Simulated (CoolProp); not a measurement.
A single-stage vapour-compression cycle with 1-butene: evaporating at 233.15 K (dew point), condensing at 278.15 K (bubble point), superheat 10 K, subcooling 2 K, compressor efficiency 0.9, no pressure losses. Each further row changes one setting.

Model: reference Helmholtz-energy equation of state, Lemmon 2005, in CoolProp. It is a short technical equation, of lower accuracy than the large ones.

```tsv
case	cooling COP	pressure ratio	discharge temperature (K)	refrigerating effect (kJ/kg)	volumetric capacity (kJ/m³)
as stated	4.04	7.07	306.0	344	211
evaporating temperature 238.15 K	___	___	302.9	350	274
condensing temperature 273.15 K	4.63	___	___	355	218
subcooling 7 K	4.17	7.07	306.0	355	218
superheat 20 K	___	7.07	316.5	358	___
compressor efficiency 0.8	___	7.07	___	344	211
```

Q: What belongs in the gaps?

A: 
- evaporating temperature 238.15 K, cooling COP: 4.73
- evaporating temperature 238.15 K, pressure ratio: 5.45
- condensing temperature 273.15 K, pressure ratio: 5.90
- condensing temperature 273.15 K, discharge temperature (K): 300.0
- superheat 20 K, cooling COP: 4.03
- superheat 20 K, volumetric capacity (kJ/m³): 210
- compressor efficiency 0.8, cooling COP: 3.59
- compressor efficiency 0.8, discharge temperature (K): 312.6
